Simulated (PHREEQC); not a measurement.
Part of a PHREEQC output (ion-association model, wateq4f.dat) (species under 1e-09 mol/kgw left out):

```
Initial solution 1.

-----------------------------Solution composition------------------------------

	Elements           Molality       Moles

	B                 6.800e-03   6.800e-03
	Cl                1.200e-02   1.200e-02
	Cu(2)             3.400e-03   3.400e-03
	F                 2.720e-02   2.720e-02
	Na                1.200e-02   1.200e-02
	S(6)              1.700e-03   1.700e-03

----------------------------Description of solution----------------------------

                                       pH  =   2.547      Charge balance
                                       pe  =   4.000
                        Activity of water  =   0.999
                 Ionic strength (mol/kgw)  =   2.570e-02
                       Mass of water (kg)  =   1.000e+00
                 Total alkalinity (eq/kg)  =  -2.380e-02
                       Temperature (°C)  =  25.00
                  Electrical balance (eq)  =   1.835e-12
 Percent error, 100*(Cat-|An|)/(Cat+|An|)  =   0.00
                               Iterations  =  10
                                  Total H  = 1.110242e+02
                                  Total O  = 5.551722e+01

----------------------------Distribution of species----------------------------

                                               Log       Log       Log    mole V
   Species          Molality    Activity  Molality  Activity     Gamma  cm³/mol

   H+              3.223e-03   2.837e-03    -2.492    -2.547    -0.055      0.00
   H2O             5.551e+01   9.993e-01     1.744    -0.000     0.000     18.07
B             6.800e-03
   BF4-            5.046e-03   4.273e-03    -2.297    -2.369    -0.072     (0)
   H3BO3           1.147e-03   1.154e-03    -2.940    -2.938     0.003     (0)
   BF3OH-          4.545e-04   3.848e-04    -3.342    -3.415    -0.072     (0)
   BF2(OH)2-       1.521e-04   1.288e-04    -3.818    -3.890    -0.072     (0)
   BF(OH)3-        5.208e-07   4.410e-07    -6.283    -6.356    -0.072     (0)
Cl            1.200e-02
   Cl-             1.194e-02   1.020e-02    -1.923    -1.992    -0.069     (0)
   CuCl+           5.562e-05   4.761e-05    -4.255    -4.322    -0.068     (0)
   CuCl2           2.592e-07   2.607e-07    -6.586    -6.584     0.003     (0)
Cu(2)         3.400e-03
   Cu+2            3.074e-03   1.735e-03    -2.512    -2.761    -0.249     (0)
   CuSO4           2.345e-04   2.359e-04    -3.630    -3.627     0.003     (0)
   CuCl+           5.562e-05   4.761e-05    -4.255    -4.322    -0.068     (0)
   CuF+            3.532e-05   3.030e-05    -4.452    -4.519    -0.067     (0)
   CuCl2           2.592e-07   2.607e-07    -6.586    -6.584     0.003     (0)
   CuOH+           7.139e-09   6.110e-09    -8.146    -8.214    -0.068     (0)
F             2.720e-02
   BF4-            5.046e-03   4.273e-03    -2.297    -2.369    -0.072     (0)
   HF              4.060e-03   4.084e-03    -2.391    -2.389     0.003     (0)
   F-              1.125e-03   9.600e-04    -2.949    -3.018    -0.069     (0)
   BF3OH-          4.545e-04   3.848e-04    -3.342    -3.415    -0.072     (0)
   BF2(OH)2-       1.521e-04   1.288e-04    -3.818    -3.890    -0.072     (0)
   H2F2            4.321e-05   4.347e-05    -4.364    -4.362     0.003     (0)
   CuF+            3.532e-05   3.030e-05    -4.452    -4.519    -0.067     (0)
   HF2-            1.764e-05   1.504e-05    -4.754    -4.823    -0.069     (0)
   NaF             5.645e-06   5.678e-06    -5.248    -5.246     0.003     (0)
   BF(OH)3-        5.208e-07   4.410e-07    -6.283    -6.356    -0.072     (0)
Na            1.200e-02
   Na+             1.195e-02   1.028e-02    -1.922    -1.988    -0.066     (0)
   NaSO4-          3.973e-05   3.431e-05    -4.401    -4.465    -0.064     (0)
   NaF             5.645e-06   5.678e-06    -5.248    -5.246     0.003     (0)
S(6)          1.700e-03
   SO4-2           1.212e-03   6.661e-04    -2.917    -3.176    -0.260     (0)
   CuSO4           2.345e-04   2.359e-04    -3.630    -3.627     0.003     (0)
   HSO4-           2.139e-04   1.837e-04    -3.670    -3.736    -0.066     (0)
   NaSO4-          3.973e-05   3.431e-05    -4.401    -4.465    -0.064     (0)

------------------------------Saturation indices-------------------------------

  Phase               SI** log IAP   log K(298 K,   1 atm)

  Antlerite        -9.56     -1.27    8.29  Cu3(OH)4SO4
  Atacamite        -7.21      0.13    7.34  Cu2(OH)3Cl
  Brochantite     -14.28      1.06   15.34  Cu4(OH)6SO4
  Chalcanthite     -3.30     -5.94   -2.64  CuSO4:5H2O
  Cu(OH)2          -6.31      2.33    8.64  Cu(OH)2
  CuF2             -8.18     -8.80   -0.62  CuF2
  CuF2:2H2O        -4.25     -8.80   -4.55  CuF2:2H2O
  CuOCuSO4        -15.13     -3.60   11.53  CuO:CuSO4
  CuSO4            -8.95     -5.94    3.01  CuSO4
  H2(g)           -13.09    -16.24   -3.15  H2
  H2O(g)           -1.51     -0.00    1.51  H2O
  Halite           -5.56     -3.98    1.58  NaCl
  Langite         -15.73      1.06   16.79  Cu4(OH)6SO4:H2O
  Melanothallite  -10.47     -6.74    3.73  CuCl2
  Mirabilite       -6.04     -7.16   -1.11  Na2SO4:10H2O
  O2(g)           -57.00    -59.89   -2.89  O2
  Tenorite         -5.29      2.33    7.62  CuO
  Thenardite       -6.97     -7.15   -0.18  Na2SO4

**For a gas, SI = log10(fugacity). Fugacity = pressure * phi / 1 atm.
  For ideal gases, phi = 1.
```

Task: What share of the Cu does its main species hold, and what mean charge does dissolved Cu carry?

Result: Cu+2 holds 90 % of the Cu; over all its species the charge per Cu is 1.84.

Precipitation was switched off in this run. Real BF4- forms and hydrolyses slowly; the run takes it at equilibrium. Rows of some solids may be left out of the saturation table. The pe isn't typed and stays at its default of 4, so the indices of metals, sulfur and redox gases mean little.
